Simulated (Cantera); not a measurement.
**Thermodynamics of silicon carbide growth, feed SiF4 + H2 + CH4**

Input: 1 mol SiF4, a varied amount of H2, 0.63 mol CH4, equilibrated at 1.00 bar.

Cantera equilibrium calculation (NASA polynomials, part measured and part estimated; ideal gas, pure solids and liquids). Candidate condensed phases: C, C6H6, C7H8, C8H18, Si, SiC; 113 gas species. The tables' values for SiF2, SiF3 are old estimates. Rates play no part.

Stable condensed phases:

```
T in K \ n(H2) in mol
          220  260  310  370  440  530  630  750  900 1100
   2548     A    A    A    A    A    A    A    A    A    A
   2523     A    A    A    A    A    A    A    A    A    A
   2498     A    A    A    A    A    A    A    A    A    A
   2473     A    A    A    A    A    A    A    A    A    A
   2448     A    A    A    A    A    A    A    A    A    A
   2423     A    A    A    A    A    A    A    A    A    A
   2398     B    A    A    A    A    A    A    A    A    A
   2373     B    B    A    A    A    A    A    A    A    A
   2348     B    B    B    B    A    A    A    A    A    A
   2323     B    B    B    B    B    B    A    A    A    A
   2298     B    B    B    B    B    B    B    A    A    A
   2273     B    B    B    B    B    B    B    B    B    A
   2248     B    B    B    B    B    B    B    B    B    B
```

A: gas only; B: SiC.
